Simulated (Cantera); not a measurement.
Cantera with NASA thermochemical tables; ideal gases at 1 bar, condensed phases pure. Values are per mole of reaction as written; species without (g) are pure solids or liquids, kept so even where they would boil at 1 bar.

### Question
Between 625 and 1150 K, where is each reaction favourable under standard conditions?
- 4 TiCl₃(g) + C = 4 TiCl₂ + CCl₄(g)

### Answer
- 4 TiCl₃(g) + C = 4 TiCl₂ + CCl₄(g): ΔG° is 375 kJ at 625 K and 661 kJ at 1150 K; it stays positive (K < 1). ΔH° is 61 kJ and ΔS° -522 J/K at 1150 K.
